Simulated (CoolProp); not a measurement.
A single-stage vapour-compression cycle with the fluid: evaporating at 265.15 K (dew point), condensing at 323.15 K (bubble point), superheat 5 K, subcooling 5 K, compressor efficiency 0.6, no pressure losses. The same conditions are run with several fluids, on thermodynamics alone (safety and materials aside).

Computed with CoolProp (reference Helmholtz-energy equation of state of each fluid (R143a: Lemmon and Jacobsen 2000; R245ca: Zhou 2016; R1234yf: Lemmon 2022; propane: Lemmon 2009; trans-2-butene: Lemmon 2005; CF3OCH3 (HFE-143m): Akasaka 2012)).

```csv
fluid,cooling COP,pressure ratio,discharge temperature (K),refrigerating effect (kJ/kg),volumetric capacity (kJ/m³)
R143a,1.86,4.81,(withheld),115,2360
R245ca,2.22,10.5,349.8,154,(withheld)
R1234yf,1.95,5.46,(withheld),100,1320
propane,2.04,4.65,355.9,(withheld),2000
trans-2-butene,(withheld),6.77,358.0,299,548
CF3OCH3 (HFE-143m),2.07,5.88,350.6,131,1200
```

Problem. Some entries are withheld; supply them.

Solution. 
- R143a, discharge temperature (K): 354.3
- R245ca, volumetric capacity (kJ/m³): 213
- R1234yf, discharge temperature (K): 341.4
- propane, refrigerating effect (kJ/kg): 253
- trans-2-butene, cooling COP: 2.26
